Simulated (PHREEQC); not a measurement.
PHREEQC input (ion-association model, phreeqc.dat):

```
SOLUTION 1
  temp 60
  units mg/L
  pH 1.88
  pe 8.7
  Na 97.8
  K 65.9
  Ca 171
  Mg 238
  Cl 265
  S(6) 2560 as SO4
  Cu(2) 10.7
  Li 2.44
END
```

Output:

```
Initial solution 1.

-----------------------------Solution composition------------------------------

	Elements           Molality       Moles

	Ca                4.281e-03   4.281e-03
	Cl                7.500e-03   7.500e-03
	Cu(2)             1.690e-04   1.690e-04
	K                 1.691e-03   1.691e-03
	Li                3.528e-04   3.528e-04
	Mg                9.823e-03   9.823e-03
	Na                4.269e-03   4.269e-03
	S(6)              2.674e-02   2.674e-02

----------------------------Description of solution----------------------------

                                       pH  =   1.880
                                       pe  =   8.700
    Specific Conductance (µS/cm,  60°C)  = 14689
                        Density (g/cm³)  =   0.98591
                               Volume (L)  =   1.01779
                        Activity of water  =   0.999
                 Ionic strength (mol/kgw)  =   5.460e-02
                       Mass of water (kg)  =   1.000e+00
                 Total alkalinity (eq/kg)  =  -2.876e-02
                       Temperature (°C)  =  60.00
                  Electrical balance (eq)  =   2.639e-03
 Percent error, 100*(Cat-|An|)/(Cat+|An|)  =   3.48
                               Iterations  =   7
                                  Total H  = 1.110412e+02
                                  Total O  = 5.561318e+01

----------------------------Distribution of species----------------------------

                                               Log       Log       Log    mole V
   Species          Molality    Activity  Molality  Activity     Gamma  cm³/mol

   H+              1.566e-02   1.318e-02    -1.805    -1.880    -0.075      0.00
   OH-             9.213e-12   7.315e-12   -11.036   -11.136    -0.100     -3.63
   H2O             5.551e+01   9.989e-01     1.744    -0.000     0.000     18.32
Ca            4.281e-03
   Ca+2            3.052e-03   1.339e-03    -2.515    -2.873    -0.358    -17.63
   CaSO4           1.022e-03   1.035e-03    -2.991    -2.985     0.005      8.37
   CaHSO4+         2.075e-04   1.669e-04    -3.683    -3.777    -0.094     (0)
   CaOH+           2.093e-14   1.684e-14   -13.679   -13.774    -0.094     (0)
Cl            7.500e-03
   Cl-             7.495e-03   5.975e-03    -2.125    -2.224    -0.098     18.31
   CuCl+           4.956e-06   3.962e-06    -5.305    -5.402    -0.097     -5.09
   CuCl2           1.762e-08   1.784e-08    -7.754    -7.749     0.005     58.02
   CuCl3-          8.241e-13   6.588e-13   -12.084   -12.181    -0.097     (0)
   CuCl4-2         9.483e-17   4.075e-17   -16.023   -16.390    -0.367     (0)
Cu(2)         1.690e-04
   Cu+2            1.183e-04   5.315e-05    -3.927    -4.274    -0.347    -26.75
   CuSO4           4.572e-05   4.630e-05    -4.340    -4.334     0.005     15.99
   CuCl+           4.956e-06   3.962e-06    -5.305    -5.402    -0.097     -5.09
   CuCl2           1.762e-08   1.784e-08    -7.754    -7.749     0.005     58.02
   CuOH+           5.037e-11   4.027e-11   -10.298   -10.395    -0.097     (0)
   CuCl3-          8.241e-13   6.588e-13   -12.084   -12.181    -0.097     (0)
   Cu2(OH)2+2      3.798e-14   1.591e-14   -13.420   -13.798    -0.378     (0)
   Cu(OH)2         6.296e-15   6.376e-15   -14.201   -14.195     0.005     (0)
   CuCl4-2         9.483e-17   4.075e-17   -16.023   -16.390    -0.367     (0)
   Cu(OH)3-        3.618e-26   2.911e-26   -25.441   -25.536    -0.094     (0)
   Cu(OH)4-2       1.051e-36   4.401e-37   -35.979   -36.356    -0.378     (0)
H(0)          7.081e-25
   H2              3.541e-25   3.585e-25   -24.451   -24.445     0.005     28.58
K             1.691e-03
   K+              1.625e-03   1.293e-03    -2.789    -2.889    -0.099      9.94
   KSO4-           6.628e-05   5.391e-05    -4.179    -4.268    -0.090     34.52
Li            3.528e-04
   Li+             3.476e-04   2.846e-04    -3.459    -3.546    -0.087     -1.95
   LiSO4-          5.273e-06   4.269e-06    -5.278    -5.370    -0.092     (0)
Mg            9.823e-03
   Mg+2            5.446e-03   2.456e-03    -2.264    -2.610    -0.346    -22.47
   MgSO4           4.377e-03   4.433e-03    -2.359    -2.353     0.005      6.72
   MgOH+           1.389e-11   1.143e-11   -10.857   -10.942    -0.085     (0)
Na            4.269e-03
   Na+             4.181e-03   3.381e-03    -2.379    -2.471    -0.092     -0.01
   NaSO4-          8.733e-05   7.103e-05    -4.059    -4.149    -0.090     13.44
   NaOH            2.443e-24   2.474e-24   -23.612   -23.607     0.005     (0)
O(0)          8.208e-34
   O2              4.104e-34   4.156e-34   -33.387   -33.381     0.005     32.38
S(6)          2.674e-02
   HSO4-           1.289e-02   1.037e-02    -1.890    -1.984    -0.094     41.64
   SO4-2           8.039e-03   3.437e-03    -2.095    -2.464    -0.369     17.06
   MgSO4           4.377e-03   4.433e-03    -2.359    -2.353     0.005      6.72
   CaSO4           1.022e-03   1.035e-03    -2.991    -2.985     0.005      8.37
   CaHSO4+         2.075e-04   1.669e-04    -3.683    -3.777    -0.094     (0)
   NaSO4-          8.733e-05   7.103e-05    -4.059    -4.149    -0.090     13.44
   KSO4-           6.628e-05   5.391e-05    -4.179    -4.268    -0.090     34.52
   CuSO4           4.572e-05   4.630e-05    -4.340    -4.334     0.005     15.99
   LiSO4-          5.273e-06   4.269e-06    -5.278    -5.370    -0.092     (0)

------------------------------Saturation indices-------------------------------

  Phase               SI** log IAP   log K(333 K,   1 atm)

  Gypsum           -0.68     -5.34   -4.65  CaSO4:2H2O
  H2(g)           -21.31    -24.45   -3.14  H2
  H2O(g)           -0.71     -0.00    0.71  H2O
  Halite           -6.29     -4.69    1.60  NaCl
  O2(g)           -30.32    -33.38   -3.06  O2
  Sylvite          -6.17     -5.11    1.06  KCl

**For a gas, SI = log10(fugacity). Fugacity = pressure * phi / 1 atm.
  For ideal gases, phi = 1.
```

This is a speciation only: nothing precipitates in the calculation. Species that the database lacks are ignored. Constants without temperature data keep their 25 °C values here. Rows of some solids may be left out of the saturation table. Solids whose constants lack an enthalpy keep their 25 °C log K in the table.
